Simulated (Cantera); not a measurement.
Input: 1 mol CHF₃, 0.02 mol HCl, 2.7 mol F₂, held at 2625 °C and 1.00 bar.

Equilibrium computed with Cantera from the NASA thermochemical tables; the gas is ideal and each condensed phase is pure. Gases not in the tables: C₂F₆ and larger saturated fluorocarbons. Rates play no part.

| species | before | after |
|---|---|---|
| F | 0.674 | 0.727 |
| HF | 0.163 | 0.136 |
| CF₂ | 0.0604 | 0.115 |
| CF₄ | 0.0885 | 0.00197 |
| CF | 0.000819 | 0.0144 |
| CF₃ | 0.0102 | 0.00209 |
| C | 2.43e-7 | 3.97e-5 |
| C₂F₂ | 3.28e-7 | 1.02e-5 |
| ClF | 5.21e-5 | 4.77e-6 |
| F₂ | 8.93e-5 | 1.04e-5 |
| H | 1.61e-5 | 0.000125 |
| Cl | 0.00314 | 0.00266 |
Gas species are given as mole fractions.

Question: Which change was made?
(A) temperature from 2625 °C to 675 °C
(B) pressure from 1.00 bar to 3.60 mbar
(C) pressure from 1.00 bar to 0.410 bar
(D) pressure from 1.00 bar to 0.100 bar

Answer: D, pressure from 1.00 bar to 0.100 bar
